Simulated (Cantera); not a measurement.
Standard-state values (1 bar) from the NASA 1993 polynomials, evaluated with Cantera. Values are per mole of reaction as written; species without (g) are pure solids or liquids, kept so even where they would boil at 1 bar.

KCl + 2 HF(g) → KHF2 + HCl(g)

```
T (K)  ΔH° (kJ)  ΔS° (J/K)  ΔG° (kJ)  log10 K  condensed phases
-----  --------  ---------  --------  -------  ----------------
300       -41.8     -139.1      -0.1     0.01   KCl(s), KHF2(s)
1523          ?          ?         ?        ?   KCl(l), KHF2(l)
1623      -40.2     -112.8     142.9    -4.60   KCl(l), KHF2(l)
1723      -40.2     -112.8     154.2    -4.67   KCl(l), KHF2(l)
1823      -40.2     -112.8     165.5    -4.74   KCl(l), KHF2(l)
1923      -40.3     -112.9     176.8    -4.80   KCl(l), KHF2(l)
2023          ?          ?         ?        ?   KCl(l), KHF2(l)
```

Task: Complete the blanks.

Result: 
- 1523, ΔH° (kJ): -40.2
- 1523, ΔS° (J/K): -112.8
- 1523, ΔG° (kJ): 131.6
- 1523, log10 K: -4.51
- 2023, ΔH° (kJ): -40.4
- 2023, ΔS° (J/K): -113.0
- 2023, ΔG° (kJ): 188.1
- 2023, log10 K: -4.86
